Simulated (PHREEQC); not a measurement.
HCl is added in steps, without added water, to 1 kg of water holding 0.0022 mol/kgw Na2S, at 25 °C. No oxygen is let in. No CO2 enters from the air. Precipitation was switched off in this run.

Base run: PHREEQC, ion-association model, wateq4f.dat. Each further column changes one thing. The table gives pH.

| HCl added (mol) | base | Na2S from 0.0022 to 0.00044 mol/kgw | Na2S replaced by NaAsO2 at the same molality | solids may form |
|---|---|---|---|---|
| 0 | 11.30 | 10.63 | 10.21 | 11.30 |
| 0.001063 | 11.01 | 3.75 | 9.15 | 11.01 |
| 0.003187 | 7.00 | 2.66 | 3.03 | 7.00 |
| 0.00425 | 5.78 | 2.50 | 2.72 | 5.78 |
| 0.005313 | 3.07 | 2.38 | 2.54 | 3.07 |
| 0.007437 | 2.55 | 2.22 | 2.32 | 2.55 |
| 0.0085 | 2.42 | 2.15 | 2.24 | 2.42 |
| 0.009562 | 2.33 | 2.10 | 2.17 | 2.33 |
| 0.01169 | 2.18 | 2.01 | 2.07 | 2.18 |
| 0.01275 | 2.12 | 1.97 | 2.02 | 2.12 |
| 0.01381 | 2.07 | 1.93 | 1.98 | 2.07 |
| 0.01594 | 1.98 | 1.87 | 1.91 | 1.98 |
| 0.017 | 1.95 | 1.84 | 1.88 | 1.95 |

The polysulfide entries of wateq4f.dat were taken out for this run.  Solids allowed in the column 'solids may form': Halite.
